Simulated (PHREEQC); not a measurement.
PHREEQC input (Pitzer model, pitzer.dat):

```
SOLUTION 1
  temp 3.6
  units mol/kgw
  pH 7 charge
  Cl 4.2
  Ca 1.2
  Si 0.00017
END
```

Output (species under 1e-12 mol/kgw left out):

```
Initial solution 1.

-----------------------------Solution composition------------------------------

	Elements           Molality       Moles

	Ca                1.200e+00   1.200e+00
	Cl                4.200e+00   4.200e+00
	Si                1.700e-04   1.700e-04

----------------------------Description of solution----------------------------

                                       pH  =  -1.009      Charge balance
                                       pe  =   4.000
    Specific Conductance (µS/cm,   4°C)  = 201031
                        Density (g/cm³)  =   1.13078
                               Volume (L)  =   1.06018
                        Activity of water  =   0.822
                 Ionic strength (mol/kgw)  =   5.400e+00
                       Mass of water (kg)  =   1.000e+00
                 Total alkalinity (eq/kg)  =  -1.800e+00
                       Temperature (°C)  =   3.60
                  Electrical balance (eq)  =  -1.003e-14
 Percent error, 100*(Cat-|An|)/(Cat+|An|)  =  -0.00
                               Iterations  =  20
                         Gamma iterations  =   7
                      Osmotic coefficient  =   1.51000
                         Density of water  =   0.99997
                                  Total H  = 1.128131e+02
                                  Total O  = 5.550690e+01

----------------------------Distribution of species----------------------------

                                                    MacInnes  MacInnes
                                MacInnes       Log       Log       Log    mole V
   Species          Molality    Activity  Molality  Activity     Gamma  cm³/mol

   H+              1.800e+00   1.022e+01     0.255     1.009     0.754      0.00
   H2O             5.551e+01   8.221e-01     1.744    -0.085     0.000     18.02
Ca            1.200e+00
   Ca+2            1.200e+00   4.631e+00     0.079     0.666     0.586    -16.58
Cl            4.200e+00
   Cl-             4.200e+00   2.334e+00     0.623     0.368    -0.255     19.05
Si            1.700e-04
   H4SiO4          1.700e-04   3.010e-04    -3.770    -3.521     0.248     54.63

------------------------------Saturation indices-------------------------------

  Phase               SI** log IAP   log K(276 K,   1 atm)

  Chalcedony        0.47     -3.35   -3.82  SiO2
  H2O(g)           -2.18     -0.09    2.10  H2O
  Portlandite     -25.91    -31.10   -5.19  Ca(OH)2
  Quartz            0.97     -3.35   -4.32  SiO2
  SiO2(a)          -0.48     -3.35   -2.87  SiO2

**For a gas, SI = log10(fugacity). Fugacity = pressure * phi / 1 atm.
  For ideal gases, phi = 1.
```

This is a speciation only: nothing precipitates in the calculation. In brines, pH and single-ion activities rest on the MacInnes convention. Constants without temperature data keep their 25 °C values here. Rows of some solids may be left out of the saturation table. The pe isn't typed and stays at its default of 4, so the indices of metals, sulfur and redox gases mean little. Solids whose constants lack an enthalpy keep their 25 °C log K in the table.
